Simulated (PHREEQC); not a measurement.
PHREEQC input (ion-association model, wateq4f.dat):

```
SOLUTION 1
  temp 25
  units mmol/kgw
  pH 7 charge
  F 28
  K 28
  S(6) 1.1
  Mn(2) 1.1
  As(3) 5.8
  Na 5.8
END
```

Output:

```
Initial solution 1.

-----------------------------Solution composition------------------------------

	Elements           Molality       Moles

	As(3)             5.800e-03   5.800e-03
	F                 2.800e-02   2.800e-02
	K                 2.800e-02   2.800e-02
	Mn(2)             1.100e-03   1.100e-03
	Na                5.800e-03   5.800e-03
	S(6)              1.100e-03   1.100e-03

----------------------------Description of solution----------------------------

                                       pH  =  10.206      Charge balance
                                       pe  =   4.000
                        Activity of water  =   0.999
                 Ionic strength (mol/kgw)  =   3.723e-02
                       Mass of water (kg)  =   1.000e+00
                 Total alkalinity (eq/kg)  =   5.800e-03
                       Temperature (°C)  =  25.00
                  Electrical balance (eq)  =   4.337e-15
 Percent error, 100*(Cat-|An|)/(Cat+|An|)  =   0.00
                               Iterations  =   7
                                  Total H  = 1.110248e+02
                                  Total O  = 5.552841e+01

----------------------------Distribution of species----------------------------

                                               Log       Log       Log    mole V
   Species          Molality    Activity  Molality  Activity     Gamma  cm³/mol

   OH-             1.936e-04   1.608e-04    -3.713    -3.794    -0.081     (0)
   H+              7.181e-11   6.216e-11   -10.144   -10.206    -0.063      0.00
   H2O             5.551e+01   9.988e-01     1.744    -0.001     0.000     18.07
As(3)         5.800e-03
   H2AsO3-         5.405e-03   4.529e-03    -2.267    -2.344    -0.077     (0)
   H3AsO3          3.943e-04   3.977e-04    -3.404    -3.400     0.004     (0)
   HAsO3-2         2.949e-07   1.454e-07    -6.530    -6.838    -0.307     (0)
   AsO3-3          2.291e-12   4.666e-13   -11.640   -12.331    -0.691     (0)
   H4AsO3+         1.462e-14   1.225e-14   -13.835   -13.912    -0.077     (0)
F             2.800e-02
   F-              2.786e-02   2.314e-02    -1.555    -1.636    -0.081     (0)
   MnF+            7.766e-05   6.538e-05    -4.110    -4.185    -0.075     (0)
   NaF             6.347e-05   6.402e-05    -4.197    -4.194     0.004     (0)
   HF              2.139e-09   2.158e-09    -8.670    -8.666     0.004     (0)
   HF2-            2.306e-10   1.916e-10    -9.637    -9.718    -0.081     (0)
   H2F2            1.203e-17   1.213e-17   -16.920   -16.916     0.004     (0)
H(0)          5.425e-32
   H2              2.712e-32   2.736e-32   -31.567   -31.563     0.004     (0)
K             2.800e-02
   K+              2.791e-02   2.321e-02    -1.554    -1.634    -0.080     (0)
   KSO4-           9.273e-05   7.832e-05    -4.033    -4.106    -0.073     (0)
Mn(2)         1.100e-03
   Mn+2            7.874e-04   4.083e-04    -3.104    -3.389    -0.285     (0)
   MnOH+           2.003e-04   1.686e-04    -3.698    -3.773    -0.075     (0)
   MnF+            7.766e-05   6.538e-05    -4.110    -4.185    -0.075     (0)
   MnSO4           3.457e-05   3.487e-05    -4.461    -4.458     0.004     (0)
   Mn(OH)3-        3.189e-08   2.684e-08    -7.496    -7.571    -0.075     (0)
Na            5.800e-03
   Na+             5.723e-03   4.807e-03    -2.242    -2.318    -0.076     (0)
   NaF             6.347e-05   6.402e-05    -4.197    -4.194     0.004     (0)
   NaSO4-          1.370e-05   1.157e-05    -4.863    -4.937    -0.073     (0)
O(0)          1.102e-29
   O2              5.509e-30   5.557e-30   -29.259   -29.255     0.004     (0)
S(6)          1.100e-03
   SO4-2           9.590e-04   4.802e-04    -3.018    -3.319    -0.300     (0)
   KSO4-           9.273e-05   7.832e-05    -4.033    -4.106    -0.073     (0)
   MnSO4           3.457e-05   3.487e-05    -4.461    -4.458     0.004     (0)
   NaSO4-          1.370e-05   1.157e-05    -4.863    -4.937    -0.073     (0)
   HSO4-           3.462e-12   2.902e-12   -11.461   -11.537    -0.077     (0)

------------------------------Saturation indices-------------------------------

  Phase               SI** log IAP   log K(298 K,   1 atm)

  Arsenolite       -5.42     -6.80   -1.38  As2O3
  As_native       -33.49    -46.02  -12.53  As
  Birnessite        1.83     45.44   43.60  MnO2
  Claudetite       -5.46     -6.80   -1.34  As2O3
  H2(g)           -28.41    -31.56   -3.15  H2
  H2O(g)           -1.51     -0.00    1.51  H2O
  Hausmannite      18.45     79.48   61.03  Mn3O4
  Manganite         5.89     31.23   25.34  MnOOH
  Mirabilite       -6.85     -7.96   -1.11  Na2SO4:10H2O
  MnSO4            -9.38     -6.71    2.67  MnSO4
  Nsutite           2.87     45.44   42.56  MnO2
  O2(g)           -26.36    -29.26   -2.89  O2
  Pyrochroite       1.82     17.02   15.20  Mn(OH)2
  Pyrolusite        4.06     45.44   41.38  MnO2
  Thenardite       -7.78     -7.95   -0.18  Na2SO4

**For a gas, SI = log10(fugacity). Fugacity = pressure * phi / 1 atm.
  For ideal gases, phi = 1.
```

Precipitation was switched off in this run. Examples of supersaturated solids here: Pyrochroite. Others may be too. Rows of some solids may be left out of the saturation table. The pe isn't typed and stays at its default of 4, so the indices of metals, sulfur and redox gases mean little.
